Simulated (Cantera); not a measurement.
Feed: 1 mol SrF2, 4.2 mol H2O, 64 mol H2, held at 527 °C and 7500 Pa.

Method: chemical equilibrium by Gibbs-energy minimisation in Cantera with the NASA 1993 tables (ideal gas, pure condensed phases). Candidate condensed phases: H2O, Sr, SrF2, SrO, Sr(OH)2; 28 gas species. Rates play no part.

Base state: H2 0.938, H2O 0.0616 (mole fractions); condensed: SrF2(s).

Task: What changes in the equilibrium state with this change: temperature from 527 °C to 1975 °C?

Result: 
```json
[
 {"species": "H2", "before": "0.938", "after": "0.887"},
 {"species": "H2O", "before": "0.0616", "after": "0.0579"},
 {"species": "H", "before": "<1e-9", "after": "0.0253"},
 {"species": "HF", "before": "7.37e-8", "after": "0.0158"},
 {"species": "SrF", "before": "<1e-9", "after": "0.00680"},
 {"species": "Sr", "before": "<1e-9", "after": "0.00333"},
 {"species": "SrF2", "before": "<1e-9", "after": "0.00284"},
 {"species": "SrOH", "before": "<1e-9", "after": "0.00104"},
 {"species": "SrF2(s), mol", "before": "1.000", "after": "0"}
]
```

Task: What changes in the equilibrium state with this change: temperature from 527 °C to 1052 °C?

Result: 
| species | before | after |
|---|---|---|
| H2 | 0.938 | 0.938 |
| H2O | 0.0616 | 0.0611 |
| HF | 7.37e-8 | 0.000959 |
| SrF2(s), mol | 1.000 | 0.967 |
| SrO(s), mol | 0 | 0.0327 |
Mutual solubility and eutectic melting of coexisting phases are not modelled.
